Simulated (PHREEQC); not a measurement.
Part of a PHREEQC output (ion-association model, phreeqc.dat) (species under 1e-09 mol/kgw left out):

```
Initial solution 1.

-----------------------------Solution composition------------------------------

	Elements           Molality       Moles

	F                 5.320e-02   5.320e-02
	N(-3)             3.800e-02   3.800e-02
	Si                2.000e-03   2.000e-03

----------------------------Description of solution----------------------------

                                       pH  =   3.780      Charge balance
                                       pe  =   4.000
    Specific Conductance (µS/cm,  20°C)  = 3701
                        Density (g/cm³)  =   0.99914
                               Volume (L)  =   1.00262
                        Activity of water  =   0.999
                 Ionic strength (mol/kgw)  =   4.019e-02
                       Mass of water (kg)  =   1.000e+00
                 Total alkalinity (eq/kg)  =  -1.520e-02
                       Temperature (°C)  =  20.00
                  Electrical balance (eq)  =  -4.223e-13
 Percent error, 100*(Cat-|An|)/(Cat+|An|)  =  -0.00
                               Iterations  =  12
                                  Total H  = 1.111716e+02
                                  Total O  = 5.550622e+01

----------------------------Distribution of species----------------------------

                                               Log       Log       Log    mole V
   Species          Molality    Activity  Molality  Activity     Gamma  cm³/mol

   H+              1.923e-04   1.661e-04    -3.716    -3.780    -0.064      0.00
   H2O             5.551e+01   9.986e-01     1.744    -0.001     0.000     18.05
F             5.320e-02
   F-              3.342e-02   2.765e-02    -1.476    -1.558    -0.082     -1.23
   HF              6.240e-03   6.298e-03    -2.205    -2.201     0.004     12.26
   SiF6-2          2.000e-03   9.902e-04    -2.699    -3.004    -0.305     42.84
   HF2-            7.674e-04   6.407e-04    -3.115    -3.193    -0.078     21.96
N(-3)         3.800e-02
   NH4+            3.800e-02   3.110e-02    -1.420    -1.507    -0.087     17.92
   NH3             7.381e-08   7.449e-08    -7.132    -7.128     0.004     24.19
Si            2.000e-03
   SiF6-2          2.000e-03   9.902e-04    -2.699    -3.004    -0.305     42.84
   H4SiO4          1.189e-09   1.200e-09    -8.925    -8.921     0.004     52.53

------------------------------Saturation indices-------------------------------

  Phase               SI** log IAP   log K(293 K,   1 atm)

  Chalcedony       -5.31     -8.92   -3.61  SiO2
  H2(g)           -15.60    -18.69   -3.09  H2
  H2O(g)           -1.63     -0.00    1.63  H2O
  NH3(g)           -9.03     -7.13    1.90  NH3
  O2(g)           -53.79    -56.65   -2.85  O2
  Quartz           -4.86     -8.92   -4.06  SiO2
  SiO2(a)          -6.17     -8.92   -2.75  SiO2

**For a gas, SI = log10(fugacity). Fugacity = pressure * phi / 1 atm.
  For ideal gases, phi = 1.
```

### Question
What share of the F does its main species hold, and what mean charge does dissolved F carry?

### Answer
F- holds 63 % of the F; over all its species the charge per F is -0.72.

This is a speciation only: nothing precipitates in the calculation. SiF6-2 is the database's only silicon fluoride. Rows of some solids may be left out of the saturation table. The pe isn't typed and stays at its default of 4, so the indices of metals, sulfur and redox gases mean little. The printed conductance leaves out ions that have no diffusion coefficient in the database.
